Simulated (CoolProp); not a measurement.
The fluid at 298.15 K and 0.658 MPa expands adiabatically to 0.0892 MPa with isentropic efficiency 0.85. The same conditions are run with several fluids, on thermodynamics alone (safety and materials aside).

The numbers come from the reference Helmholtz-energy equation of state of each fluid (propylene: Lemmon 2013; R410A: Lemmon 2003; nitrous oxide: Lemmon 2006; CHF3 (R23): Penoncello 2003) in CoolProp. Blends and air are pseudo-pure fits.

| fluid | work (kJ/kg) | final temperature (K) | final density (kg/m³) |
|---|---|---|---|
| propylene | 81.1 | 230.3 | 2.02 |
| R410A | 46.5 | 226.2 | 3.57 |
| nitrous oxide | 74.4 | 202.3 | 2.37 |
| CHF3 (R23) | 48.6 | 219.3 | 3.50 |
